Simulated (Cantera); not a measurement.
Charge: 1 mol SiHCl3, 0.069 mol CH4, a varied amount of H2, 0.23 mol C3H8, at 0.0133 bar.

These are equilibrium values from Cantera (NASA tables, ideal gas, pure condensed phases), not measurements of a reactor. Candidate condensed phases: C, C6H6, C7H8, C8H18, Si, SiC; 109 gas species. Mutual solubility and eutectic melting of coexisting phases are not modelled. The tables' values for SiCl3 are old estimates. Equilibrium is a limit: real reactors are often held back by kinetics, nucleation or transport.

Stable condensed phases, one row left out:

```
T in °C \ n(H2) in mol
          180  290  390  500  600  710  810  920 1000 1100 1200 1300 1400
   1927     A    B    B    B    B    B    B    B    B    B    B    B    B
   1777     A    A    A    A    A    A    A    A    A    A    B    B    B
   1627     A    A    A    A    A    A    A    A    A    A    A    A    A
   1327     C    C    C    C    C    C    C    C    C    C    C    C    C
   1177     C    C    C    C    C    C    C    C    C    C    C    C    C
   1027     C    C    C    C    C    C    C    C    C    C    C    C    C
    877     C    C    C    C    C    C    C    C    C    C    C    C    C
    727     A    C    C    C    C    C    C    C    C    C    C    C    C
```

A: SiC; B: gas only; C: Si + SiC.

Question: Give the row for 1477 °C.

Answer: 180: Si + SiC; 290: Si + SiC; 390: Si + SiC; 500: Si + SiC; 600: Si + SiC; 710: Si + SiC; 810: Si + SiC; 920: Si + SiC; 1000: Si + SiC; 1100: Si + SiC; 1200: Si + SiC; 1300: Si + SiC; 1400: Si + SiC.
